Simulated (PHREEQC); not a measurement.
PHREEQC input (Pitzer model, pitzer.dat):

```
SOLUTION 1
  temp 25
  units mol/kgw
  pH 7 charge
  S(6) 0.78
  Na 1.56
  Cl 0.156
  Sr 0.078
END
```

Output (species under 1e-10 mol/kgw left out):

```
Initial solution 1.

-----------------------------Solution composition------------------------------

	Elements           Molality       Moles

	Cl                1.560e-01   1.560e-01
	Na                1.560e+00   1.560e+00
	S(6)              7.800e-01   7.800e-01
	Sr                7.800e-02   7.800e-02

----------------------------Description of solution----------------------------

                                       pH  =   7.324      Charge balance
                                       pe  =   4.000
    Specific Conductance (µS/cm,  25°C)  = 75792
                        Density (g/cm³)  =   1.09824
                               Volume (L)  =   1.02269
                        Activity of water  =   0.969
                 Ionic strength (mol/kgw)  =   2.574e+00
                       Mass of water (kg)  =   1.000e+00
                 Total alkalinity (eq/kg)  =   3.053e-15
                       Temperature (°C)  =  25.00
                  Electrical balance (eq)  =  -3.702e-10
 Percent error, 100*(Cat-|An|)/(Cat+|An|)  =  -0.00
                               Iterations  =  11
                         Gamma iterations  =   4
                      Osmotic coefficient  =   0.68133
                         Density of water  =   0.99704
                                  Total H  = 1.110124e+02
                                  Total O  = 5.862622e+01

----------------------------Distribution of species----------------------------

                                                    MacInnes  MacInnes
                                MacInnes       Log       Log       Log    mole V
   Species          Molality    Activity  Molality  Activity     Gamma  cm³/mol

   OH-             4.220e-07   2.067e-07    -6.375    -6.685    -0.310      0.18
   H+              1.012e-07   4.744e-08    -6.995    -7.324    -0.329      0.00
   H2O             5.551e+01   9.689e-01     1.744    -0.014     0.000     18.07
Cl            1.560e-01
   Cl-             1.560e-01   8.886e-02    -0.807    -1.051    -0.244     19.45
Na            1.560e+00
   Na+             1.560e+00   7.783e-01     0.193    -0.109    -0.302      0.34
S(6)          7.800e-01
   SO4-2           7.800e-01   3.363e-02    -0.108    -1.473    -1.365     22.22
   HSO4-           3.208e-07   1.520e-07    -6.494    -6.818    -0.324     41.54
Sr            7.800e-02
   Sr+2            7.800e-02   4.870e-03    -1.108    -2.312    -1.205    -15.10

------------------------------Saturation indices-------------------------------

  Phase               SI** log IAP   log K(298 K,   1 atm)

  Celestite         2.87     -3.79   -6.66  SrSO4
  H2O(g)           -1.52     -0.01    1.50  H2O
  Halite           -2.74     -1.16    1.58  NaCl
  Mirabilite       -0.59     -1.83   -1.24  Na2SO4:10H2O
  Thenardite       -1.39     -1.69   -0.30  Na2SO4

**For a gas, SI = log10(fugacity). Fugacity = pressure * phi / 1 atm.
  For ideal gases, phi = 1.
```

Precipitation was switched off in this run. Saturation is exceeded, for instance for Celestite; the values hold only as long as no solid forms. Rows of some solids may be left out of the saturation table. The pe isn't typed and stays at its default of 4, so the indices of metals, sulfur and redox gases mean little.
